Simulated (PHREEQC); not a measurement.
Metal-bearing waste water: an equilibrium model

Solution (25 °C): 120 mmol/kgw Pb(NO3)2, 0.064 mmol/kgw H3AsO4, 17 mmol/kgw NaF and 0.32 mmol/kgw NaCl. It is in equilibrium with CO2 at log p = -2 (atm). Otherwise closed; pH follows from the charge balance.

The numbers come from PHREEQC with the ion-association model, wateq4f.dat.

**Question.** Give the saturation index SI = log(IAP/K) of Cerrusite (PbCO3), Cotunnite (PbCl2), Matlockite (PbClF), Pb3(AsO4)2 (Pb3(AsO4)2), PbF2 (PbF2), Litharge (PbO), Pb(OH)2 (Pb(OH)2), before anything precipitates. Which could form?

**Answer.** Cerrusite +0.47; Cotunnite -4.73; Matlockite +1.73; Pb3(AsO4)2 +2.40; PbF2 +1.54; Litharge -5.23; Pb(OH)2 -0.66. Supersaturated: Cerrusite, Matlockite, Pb3(AsO4)2, PbF2. (pH 4.61.)

The database has no arsenate complexes of Pb.
